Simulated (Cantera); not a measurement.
Cantera with NASA thermochemical tables; ideal gases at 1 bar, condensed phases pure. Values are per mole of reaction as written; species without (g) are pure solids or liquids, kept so even where they would boil at 1 bar.

**Question.** Between 300 and 525 K, where is each reaction favourable under standard conditions?
- 2 N(g) + SrCl2 + 4 H2(g) = 2 NH4Cl + Sr

**Answer.** 
- 2 N(g) + SrCl2 + 4 H2(g) = 2 NH4Cl + Sr: ΔG° is -536 kJ at 300 K and -379 kJ at 525 K; it stays negative (K > 1). ΔH° is -741 kJ and ΔS° -691 J/K at 525 K.
